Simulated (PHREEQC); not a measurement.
PHREEQC input (ion-association model, phreeqc.dat):

```
SOLUTION 1
  temp 25
  units mol/kgw
  pH 7 charge
  Cl 0.592
  Cd 0.28
  Mg 0.016
END
```

Output (species under 1e-08 mol/kgw left out):

```
Initial solution 1.

-----------------------------Solution composition------------------------------

	Elements           Molality       Moles

	Cd                2.800e-01   2.800e-01
	Cl                5.920e-01   5.920e-01
	Mg                1.600e-02   1.600e-02

----------------------------Description of solution----------------------------

                                       pH  =   5.215      Charge balance
                                       pe  =   4.000
    Specific Conductance (µS/cm,  25°C)  = 16418
                        Density (g/cm³)  =   1.04186
                               Volume (L)  =   1.01055
                        Activity of water  =   0.991
                 Ionic strength (mol/kgw)  =   2.925e-01
                       Mass of water (kg)  =   1.000e+00
                 Total alkalinity (eq/kg)  =   9.307e-17
                       Temperature (°C)  =  25.00
                  Electrical balance (eq)  =   8.581e-11
 Percent error, 100*(Cat-|An|)/(Cat+|An|)  =   0.00
                               Iterations  =   7
                                  Total H  = 1.110124e+02
                                  Total O  = 5.550622e+01

----------------------------Distribution of species----------------------------

                                               Log       Log       Log    mole V
   Species          Molality    Activity  Molality  Activity     Gamma  cm³/mol

   H+              7.791e-06   6.102e-06    -5.108    -5.215    -0.106      0.00
   H2O             5.551e+01   9.909e-01     1.744    -0.004     0.000     18.07
Cd            2.800e-01
   CdCl+           1.646e-01   1.208e-01    -0.783    -0.918    -0.134      8.34
   CdCl2           7.714e-02   8.251e-02    -1.113    -1.083     0.029     23.14
   Cd+2            2.661e-02   7.726e-03    -1.575    -2.112    -0.537    -17.78
   CdCl3-          1.162e-02   8.527e-03    -1.935    -2.069    -0.134     69.80
   CdOHCl          7.578e-06   8.106e-06    -5.120    -5.091     0.029     (0)
   CdOH+           1.422e-07   1.044e-07    -6.847    -6.981    -0.134     (0)
   Cd2OH+3         6.380e-08   3.949e-09    -7.195    -8.404    -1.208     (0)
Cl            5.920e-01
   Cl-             2.382e-01   1.638e-01    -0.623    -0.786    -0.163     18.54
   CdCl+           1.646e-01   1.208e-01    -0.783    -0.918    -0.134      8.34
   CdCl2           7.714e-02   8.251e-02    -1.113    -1.083     0.029     23.14
   CdCl3-          1.162e-02   8.527e-03    -1.935    -2.069    -0.134     69.80
   CdOHCl          7.578e-06   8.106e-06    -5.120    -5.091     0.029     (0)
Mg            1.600e-02
   Mg+2            1.600e-02   5.065e-03    -1.796    -2.295    -0.500    -20.78

------------------------------Saturation indices-------------------------------

  Phase               SI** log IAP   log K(298 K,   1 atm)

  Cd(OH)2          -5.34      8.31   13.65  Cd(OH)2
  H2(g)           -18.48    -21.58   -3.10  H2
  H2O(g)           -1.51     -0.00    1.50  H2O
  O2(g)           -46.34    -49.23   -2.89  O2

**For a gas, SI = log10(fugacity). Fugacity = pressure * phi / 1 atm.
  For ideal gases, phi = 1.
```

No solid was allowed to form. Rows of some solids may be left out of the saturation table. The pe isn't typed and stays at its default of 4, so the indices of metals, sulfur and redox gases mean little. The printed conductance leaves out ions that have no diffusion coefficient in the database.
